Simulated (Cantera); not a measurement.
## Dilute partial oxidation

An isothermal, constant-pressure homogeneous reactor starts with 13.8 % C2H4, 9.23 % O2, 76.9 % N2, equivalence ratio 4.5, at 925 K and 750 Torr.

Detailed kinetics in Cantera: GRI-Mech 3.0 (53 species, 325 reactions). GRI-Mech 3.0 was tuned for natural gas; its chemistry of ethylene as a main component is partial and can be far from experiment. GRI-Mech 3.0 stops at C3 and has no aromatics, soot or wall deposition, so with more carbon than oxygen in the feed, carbon stays in small species such as C2H2 where larger ones or solid carbon would form. Below about 1000 K GRI-Mech 3.0 lacks low-temperature oxidation paths. The temperature is held fixed by assumption; the heat of reaction is taken as removed at once.

```
t (s)     x C2H4    x O2   x CH2      x CO     x N2O
--------  ------  ------  ------  --------  --------
2.00e-6    0.138  0.0923  <1e-12    <1e-12    <1e-12
1.50e-5    0.138  0.0923  <1e-12    <1e-12    <1e-12
0.000112   0.138  0.0923  <1e-12    <1e-12    <1e-12
0.000843   0.138  0.0923  <1e-12    <1e-12    <1e-12
0.00632    0.138  0.0923  <1e-12    <1e-12    <1e-12
0.0474     0.138  0.0923  <1e-12    <1e-12    <1e-12
0.356      0.138  0.0923  <1e-12  3.91e-12    <1e-12
2.67       0.138  0.0923  <1e-12   2.24e-8    <1e-12
20.0      0.0740  <1e-12  <1e-12    0.0797  5.97e-10
```
x: mole fraction; the columns are a selection and need not sum to one.

Equilibrium at this temperature and pressure: C2H4 9.01e-6, O2 <1e-12, CH2 <1e-12, CO 0.160, N2O <1e-12 (gas phase only).
